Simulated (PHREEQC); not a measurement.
Part of a PHREEQC output (ion-association model, wateq4f.dat) (species under 1e-09 mol/kgw left out):

```
Initial solution 1.

-----------------------------Solution composition------------------------------

	Elements           Molality       Moles

	As(5)             1.000e-04   1.000e-04
	Na                2.600e-01   2.600e-01
	P                 2.600e-01   2.600e-01
	S(6)              4.300e-03   4.300e-03

----------------------------Description of solution----------------------------

                                       pH  =   3.505      Charge balance
                                       pe  =   4.000
                        Activity of water  =   0.991
                 Ionic strength (mol/kgw)  =   2.626e-01
                       Mass of water (kg)  =   1.000e+00
                 Total alkalinity (eq/kg)  =  -8.700e-03
                       Temperature (°C)  =  30.00
                  Electrical balance (eq)  =  -2.191e-15
 Percent error, 100*(Cat-|An|)/(Cat+|An|)  =  -0.00
                               Iterations  =  10
                                  Total H  = 1.115413e+02
                                  Total O  = 5.656382e+01

----------------------------Distribution of species----------------------------

                                               Log       Log       Log    mole V
   Species          Molality    Activity  Molality  Activity     Gamma  cm³/mol

   H+              3.982e-04   3.129e-04    -3.400    -3.505    -0.105      0.00
   H2O             5.551e+01   9.911e-01     1.744    -0.004     0.000     18.09
As(5)         1.000e-04
   H2AsO4-         9.562e-05   7.027e-05    -4.019    -4.153    -0.134     (0)
   H3AsO4          4.329e-06   4.598e-06    -5.364    -5.337     0.026     (0)
   HAsO4-2         5.442e-08   1.587e-08    -7.264    -7.799    -0.535     (0)
Na            2.600e-01
   Na+             2.589e-01   1.885e-01    -0.587    -0.725    -0.138     (0)
   NaSO4-          1.105e-03   8.044e-04    -2.957    -3.095    -0.138     (0)
   NaHPO4-         1.885e-05   1.372e-05    -4.725    -4.863    -0.138     (0)
P             2.600e-01
   H2PO4-          2.514e-01   1.830e-01    -0.600    -0.738    -0.138     (0)
   H3PO4           8.416e-03   8.941e-03    -2.075    -2.049     0.026     (0)
   HPO4-2          1.393e-04   3.732e-05    -3.856    -4.428    -0.572     (0)
   NaHPO4-         1.885e-05   1.372e-05    -4.725    -4.863    -0.138     (0)
S(6)          4.300e-03
   SO4-2           3.155e-03   8.252e-04    -2.501    -3.083    -0.582     (0)
   NaSO4-          1.105e-03   8.044e-04    -2.957    -3.095    -0.138     (0)
   HSO4-           3.962e-05   2.806e-05    -4.402    -4.552    -0.150     (0)

------------------------------Saturation indices-------------------------------

  Phase               SI** log IAP   log K(303 K,   1 atm)

  As2O5(cr)       -18.80    -10.66    8.14  As2O5
  H2(g)           -15.01    -18.18   -3.17  H2
  H2O(g)           -1.39     -0.00    1.38  H2O
  Mirabilite       -3.69     -4.57   -0.88  Na2SO4:10H2O
  O2(g)           -51.51    -54.44   -2.93  O2
  Thenardite       -4.35     -4.53   -0.19  Na2SO4

**For a gas, SI = log10(fugacity). Fugacity = pressure * phi / 1 atm.
  For ideal gases, phi = 1.
```

Task: What share of the P does its main species hold, and what mean charge does dissolved P carry?

Result: H2PO4- holds 97 % of the P; over all its species the charge per P is -0.97.

Precipitation was switched off in this run. H3PO4, which wateq4f.dat lacks, is added to it with the constant of phreeqc.dat. Rows of some solids may be left out of the saturation table. The pe isn't typed and stays at its default of 4, so the indices of metals, sulfur and redox gases mean little.
